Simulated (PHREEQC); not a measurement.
PHREEQC input (ion-association model, phreeqc.dat):

```
SOLUTION 1
  temp 25
  units mol/kgw
  pH 7 charge
  F 0.0836
  N(-3) 0.0352
  Si 0.0066
  Cl 0.00042
END
```

Output (species under 1e-10 mol/kgw left out):

```
Initial solution 1.

-----------------------------Solution composition------------------------------

	Elements           Molality       Moles

	Cl                4.200e-04   4.200e-04
	F                 8.360e-02   8.360e-02
	N(-3)             3.520e-02   3.520e-02
	Si                6.600e-03   6.600e-03

----------------------------Description of solution----------------------------

                                       pH  =   3.107      Charge balance
                                       pe  =   4.000
    Specific Conductance (µS/cm,  25°C)  = 3610
                        Density (g/cm³)  =   0.99830
                               Volume (L)  =   1.00416
                        Activity of water  =   0.999
                 Ionic strength (mol/kgw)  =   4.271e-02
                       Mass of water (kg)  =   1.000e+00
                 Total alkalinity (eq/kg)  =  -4.882e-02
                       Temperature (°C)  =  25.00
                  Electrical balance (eq)  =   6.939e-18
 Percent error, 100*(Cat-|An|)/(Cat+|An|)  =   0.00
                               Iterations  =  15
                                  Total H  = 1.111757e+02
                                  Total O  = 5.550622e+01

----------------------------Distribution of species----------------------------

                                               Log       Log       Log    mole V
   Species          Molality    Activity  Molality  Activity     Gamma  cm³/mol

   H+              9.080e-04   7.810e-04    -3.042    -3.107    -0.065      0.00
   H2O             5.551e+01   9.985e-01     1.744    -0.001     0.000     18.07
Cl            4.200e-04
   Cl-             4.200e-04   3.463e-04    -3.377    -3.461    -0.084     18.24
F             8.360e-02
   F-              2.089e-02   1.717e-02    -1.680    -1.765    -0.085     -1.15
   HF              1.992e-02   2.011e-02    -1.701    -1.697     0.004     12.50
   SiF6-2          6.600e-03   3.197e-03    -2.180    -2.495    -0.315     43.23
   HF2-            1.596e-03   1.325e-03    -2.797    -2.878    -0.081     22.23
N(-3)         3.520e-02
   NH4+            3.520e-02   2.860e-02    -1.453    -1.544    -0.090     18.10
   NH3             2.067e-08   2.087e-08    -7.685    -7.680     0.004     24.42
Si            6.600e-03
   SiF6-2          6.600e-03   3.197e-03    -2.180    -2.495    -0.315     43.23
   H4SiO4          2.180e-10   2.202e-10    -9.661    -9.657     0.004     52.08

------------------------------Saturation indices-------------------------------

  Phase               SI** log IAP   log K(298 K,   1 atm)

  Chalcedony       -6.10     -9.66   -3.55  SiO2
  H2(g)           -14.26    -17.36   -3.10  H2
  H2O(g)           -1.50     -0.00    1.50  H2O
  NH3(g)           -9.48     -7.68    1.80  NH3
  O2(g)           -54.76    -57.65   -2.89  O2
  Quartz           -5.68     -9.66   -3.98  SiO2
  SiO2(a)          -6.94     -9.66   -2.71  SiO2

**For a gas, SI = log10(fugacity). Fugacity = pressure * phi / 1 atm.
  For ideal gases, phi = 1.
```

Precipitation was switched off in this run. SiF6-2 is the database's only silicon fluoride. Rows of some solids may be left out of the saturation table. The pe isn't typed and stays at its default of 4, so the indices of metals, sulfur and redox gases mean little. The printed conductance leaves out ions that have no diffusion coefficient in the database.
